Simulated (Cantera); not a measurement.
Charge: 1 mol SiC, 0.011 mol CO2, 170 mol H2.

Cantera equilibrium calculation (NASA polynomials, part measured and part estimated; ideal gas, pure solids and liquids). Candidate condensed phases: C, C6H6, C7H8, C8H18, H2O, Si, SiC, SiO2; 123 gas species. Mutual solubility and eutectic melting of coexisting phases are not modelled. The tables hold silica as quartz up to 1696 K and as liquid above; real silica turns to tridymite and cristobalite and melts near 1996 K. Rates play no part.

Stable condensed phases, one row left out:

```
T in K \ P in Pa
            0.10       1      10     100    1000   10000  100000 1000000
   2150        A       B       B       B       C       C       C       C
   1950        B       B       B       C       C       C       C       C
   1850        B       B       D       C       C       C       C       C
   1750        B       D       D       C       C       C       C       C
   1650        D       D       C       C       C       C       C       C
   1550        D       C       C       C       C       C       C       C
   1450        C       C       C       C       C       C       C       E
   1350        C       C       C       C       C       C       F       E
   1250        C       C       C       C       C       F       F       E
   1150        C       C       C       F       F       F       F       E
   1050        C       C       F       F       F       F       F       E
    950        F       F       F       F       F       F       F       E
```

A: gas only; B: C; C: SiC; D: C + SiC; E: Si + SiC + SiO2; F: SiC + SiO2.

### Question
Give the row for 2050 K.

### Answer
0.10: C; 1: C; 10: C; 100: C; 1000: SiC; 10000: SiC; 100000: SiC; 1000000: SiC.
